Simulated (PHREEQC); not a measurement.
Predominance of As at 25 °C: total As 2e-06 mol/kgw, Br 0.00099, in an inert sodium salt; pH is set by adding NaOH or an inert acid, and the ionic strength runs from 0.10 to 0.25 mol/kgw over the map. No CO2 enters from the air. The second axis is pe, inside the stability field of water, with full redox equilibrium. The run lets Arsenolite, As_native precipitate or redissolve, and no other solid.  Each point names the form that holds most of the As.

Equilibrium calculation in PHREEQC: ion-association model, wateq4f.dat.

**Question.** Which form predominates at each of these points? (1) pH 4, pe 12.5 (Eh 0.74 V); (2) pH 9, pe 6.5 (Eh 0.38 V); (3) pH 2, pe 5 (Eh 0.30 V); (4) pH 13, pe 5 (Eh 0.30 V); (5) pH 5, pe 5 (Eh 0.30 V); (6) pH 10, pe -1 (Eh -0.06 V); (7) pH 4, pe 0.5 (Eh 0.03 V).

**Answer.** (1) H2AsO4-; (2) HAsO4-2; (3) H3AsO3 (aq); (4) AsO4-3; (5) H2AsO4-; (6) HAsO4-2; (7) H3AsO3 (aq).

Phases and species missing from the database can't appear, and slow reactions may keep a real system off this map.  Bromine and chlorine redox is not in the database.
